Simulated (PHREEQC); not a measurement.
Predominance of Mn at 25 °C: total Mn 1e-07 mol/kgw, F 0.00062, Br 0.0031, in an inert sodium salt; pH is set by adding NaOH or an inert acid, and the ionic strength runs from 0.11 to 0.26 mol/kgw over the map. No CO2 enters from the air. The second axis is pe, inside the stability field of water, with full redox equilibrium. Only these solids could form: Pyrochroite, Pyrolusite, Manganite, Hausmannite, Bixbyite.  Each point names the form that holds most of the Mn.

Equilibrium calculation in PHREEQC: ion-association model, wateq4f.dat.

Q: At pe = -6, how does the predominant form change with pH (grid from 8 to 13, step 1)?

A: Mn+2 at pH 8 to 10; MnOH+ at pH 11 to 12; Mn(OH)3- at pH 13.

Q: At pe = 15, how does the predominant form change with pH (grid from 1 to 5, step 1)?

A: Mn+2 at pH 1 to 4; Pyrolusite (solid) at pH 5.

Phases and species missing from the database can't appear, and slow reactions may keep a real system off this map.  Bromine and chlorine redox is not in the database.
